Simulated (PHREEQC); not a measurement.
PHREEQC input (ion-association model, wateq4f.dat):

```
SOLUTION 1
  temp 55
  units mol/kgw
  pH 7 charge
  F 0.0306
  Na 0.0306
END
```

Output:

```
Initial solution 1.

-----------------------------Solution composition------------------------------

	Elements           Molality       Moles

	F                 3.060e-02   3.060e-02
	Na                3.060e-02   3.060e-02

----------------------------Description of solution----------------------------

                                       pH  =   7.479      Charge balance
                                       pe  =   4.000
                        Activity of water  =   0.999
                 Ionic strength (mol/kgw)  =   3.023e-02
                       Mass of water (kg)  =   1.000e+00
                 Total alkalinity (eq/kg)  =  -7.355e-17
                       Temperature (°C)  =  55.00
                  Electrical balance (eq)  =  -1.190e-15
 Percent error, 100*(Cat-|An|)/(Cat+|An|)  =  -0.00
                               Iterations  =   4
                                  Total H  = 1.110124e+02
                                  Total O  = 5.550622e+01

----------------------------Distribution of species----------------------------

                                               Log       Log       Log    mole V
   Species          Molality    Activity  Molality  Activity     Gamma  cm³/mol

   OH-             2.544e-06   2.125e-06    -5.595    -5.673    -0.078     (0)
   H+              3.829e-08   3.322e-08    -7.417    -7.479    -0.062      0.00
   H2O             5.551e+01   9.990e-01     1.744    -0.000     0.000     18.28
F             3.060e-02
   F-              3.023e-02   2.526e-02    -1.520    -1.598    -0.078     (0)
   NaF             3.680e-04   3.706e-04    -3.434    -3.431     0.003     (0)
   HF              2.211e-06   2.226e-06    -5.655    -5.652     0.003     (0)
   HF2-            2.945e-07   2.461e-07    -6.531    -6.609    -0.078     (0)
   H2F2            4.098e-12   4.126e-12   -11.387   -11.384     0.003     (0)
H(0)          1.183e-26
   H2              5.915e-27   5.956e-27   -26.228   -26.225     0.003     (0)
Na            3.060e-02
   Na+             3.023e-02   2.550e-02    -1.520    -1.593    -0.074     (0)
   NaF             3.680e-04   3.706e-04    -3.434    -3.431     0.003     (0)
O(0)          1.458e-31
   O2              7.291e-32   7.342e-32   -31.137   -31.134     0.003     (0)

------------------------------Saturation indices-------------------------------

  Phase               SI** log IAP   log K(328 K,   1 atm)

  H2(g)           -22.96    -26.23   -3.27  H2
  H2O(g)           -0.81     -0.00    0.80  H2O
  O2(g)           -28.09    -31.13   -3.05  O2

**For a gas, SI = log10(fugacity). Fugacity = pressure * phi / 1 atm.
  For ideal gases, phi = 1.
```

No solid was allowed to form. Species that the database lacks are ignored. At this temperature some constants are extrapolated from 25 °C, and those without enthalpy data are left unchanged. Rows of some solids may be left out of the saturation table. The pe isn't typed and stays at its default of 4, so the indices of metals, sulfur and redox gases mean little. Solids whose constants lack an enthalpy keep their 25 °C log K in the table.
